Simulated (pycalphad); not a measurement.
An equivalent pycalphad script:

```python
from pycalphad import Database, equilibrium, calculate, variables as v
import numpy as np
db = Database('COST507.tdb')
comps = ['TI', 'SI', 'MN', 'VA']
phases = ['ALPHA_TIMN', 'BCC_A2', 'BETA_TIMN', 'CBCC_A12', 'CUB_A13', 'DIAMOND_A4', 'FCC_A1', 'HCP_A3', 'LAVES_C14', 'LIQUID', 'MN11SI19', 'MN3SI', 'MN3TI', 'MN4TI', 'MN5SI3', 'MN6SI', 'MN9SI2', 'MNSI', 'SI2TI', 'SI3TI5', 'SI4TI5', 'SITI', 'SITI3']
eq = equilibrium(db, comps, phases, {v.X('SI'): 0.0214, v.X('MN'): 0.0042, v.T: np.arange(2600, 499, -50), v.P: 101325, v.N: 1}, output=['HM', 'SM'])
```

All values are pycalphad results on the COST 507 light-alloy database (1999) (1 atm), not direct measurements. No gas phase is included, though pure Mn would boil below 2327 °C. The data set is of 1999 and partly superseded. The system is extrapolated from its subsystems; higher-order compounds may be missing. Phase fractions are per mole of atoms. Diffusion is slow at the low end, where real alloys seldom reach equilibrium.

Results at three of the temperatures:

```
T = 2450.00 K, P = 101325 Pa, N = 1 mol of atoms
G = -178386 J/mol, H = 89471 J/mol, S = 109.33 J/(mol K)  (SER reference)
chemical potentials (J/mol): Ti -173522, Si -377950, Mn -289985
phase             fraction      x(Ti)      x(Si)      x(Mn)
LIQUID              1.0000     0.9744     0.0214     0.0042
```

```
T = 1850.00 K, P = 101325 Pa, N = 1 mol of atoms
G = -116609 J/mol, H = 53631 J/mol, S = 92.02 J/(mol K)  (SER reference)
chemical potentials (J/mol): Ti -112240, Si -299514, Mn -198276
phase             fraction      x(Ti)      x(Si)      x(Mn)
BCC_A2              0.6223     0.9911     0.0062     0.0028
LIQUID              0.3777     0.9469     0.0465     0.0066
```

```
T = 1750.00 K, P = 101325 Pa, N = 1 mol of atoms
G = -107640 J/mol, H = 45961 J/mol, S = 87.77 J/(mol K)  (SER reference)
chemical potentials (J/mol): Ti -103577, Si -278235, Mn -180960
phase             fraction      x(Ti)      x(Si)      x(Mn)
BCC_A2              0.9216     0.9803     0.0158     0.0039
LIQUID              0.0784     0.9045     0.0876     0.0080
```

Changes of the phase set, refined by bisection:

| T (°C) | phases above | phases below |
|---|---|---|
| 1624.6 | liquid | bcc + liquid |
| 1438.6 | bcc + liquid | bcc |
| 1000.3 | bcc | bcc + SITI3 |
| 856.8 | bcc + SITI3 | bcc + hcp + SITI3 |
| 554.0 | bcc + hcp + SITI3 | ALPHA_TIMN + hcp + SITI3 |

Database names, with the compositions (at.%) that they take in these runs: SITI3: Ti 75 Si 25; ALPHA_TIMN: Ti 50 Mn 50. BCC_A2 is bcc.
